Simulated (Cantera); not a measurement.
An adiabatic, constant-volume homogeneous reactor starts with C2H4 : O2 : N2 = 1 : 3 : 11.3 (molar parts), equivalence ratio 1.0, at 1200 K and 17.8 atm.

Computed with Cantera and GRI-Mech 3.0 (53 species, 325 reactions). GRI-Mech 3.0 was tuned for natural gas; its chemistry of ethylene as a main component is partial and can be far from experiment. The pressure lies above the range GRI-Mech 3.0 was tuned for (to about 10 atm). Above 3000 K some thermodynamic fits are extrapolated.

Q: Predict: time of steepest temperature rise; temperature at 0.600 s; equilibrium temperature; x(O2) at 0.600 s; x(H2O) at 0.600 s; x(H2) at 0.600 s; x(O) at 0.600 s; x(OH) at 0.600 s.

A: 
```
Property                                                             Value
---------------------------------  ---------------------------------------
time of steepest temperature rise                                  1.04 ms
temperature at 0.600 s                                              3167 K
equilibrium temperature                                             3167 K
x(O2) at 0.600 s                     0.0168 (gas-phase equilibrium 0.0168)
x(H2O) at 0.600 s                      0.107 (gas-phase equilibrium 0.107)
x(H2) at 0.600 s                   0.00905 (gas-phase equilibrium 0.00905)
x(O) at 0.600 s                    0.00361 (gas-phase equilibrium 0.00361)
x(OH) at 0.600 s                     0.0155 (gas-phase equilibrium 0.0155)
```
